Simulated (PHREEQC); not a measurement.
Acid rinse or clean: speciation

Make-up at 25 °C: 45 mmol/kgw HF, 0.21 mmol/kgw CaCl2 and 19 mmol/kgw KCl. Closed to the air; pH follows from the charge balance.

The numbers come from PHREEQC with the ion-association model, phreeqc.dat.

### Question
Give the saturation index SI = log(IAP/K) of Sylvite (KCl), Fluorite (CaF2), before anything precipitates. Which could form?

### Answer
Sylvite -4.47; Fluorite +2.00. Supersaturated: Fluorite. (pH 2.26.)

A positive SI says that a solid can form, not how fast.
